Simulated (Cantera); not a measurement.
Predominance diagram of Fe at 1175 K against the partial pressures of O₂ and H₂O (log10, bar). Source: NASA polynomial tables (part measured, part estimated), evaluated in Cantera. Candidates: Fe(α), FeO(s), Fe(OH)₂(s), Fe(OH)₃(s), Fe₂O₃(s), Fe₃O₄(s). Only these pure phases compete in this equilibrium. FeO: taken at fixed stoichiometry.

### Question
Which phase is stable at these pairs, and which metal-bearing vapour leads over it? (-14, -7.7); (-8, -17); (-6, -15.5); (1, -15.5); (-1, -13.9); (-14, -9.3); (-2, -3.1)

### Answer
| log p(O₂) | log p(H₂O) | phase | chief vapour | log p (bar) |
|---|---|---|---|---|
| -14 | -7.7 | FeO(s) | Fe | -12.4 |
| -8 | -17 | Fe₃O₄(s) | FeO | -15.3 |
| -6 | -15.5 | Fe₂O₃(s) | FeO | -15.7 |
| 1 | -15.5 | Fe₂O₃(s) | FeO | -17.5 |
| -1 | -13.9 | Fe₂O₃(s) | FeO | -17.0 |
| -14 | -9.3 | FeO(s) | Fe | -12.4 |
| -2 | -3.1 | Fe₂O₃(s) | Fe(OH)₂ | -12.0 |
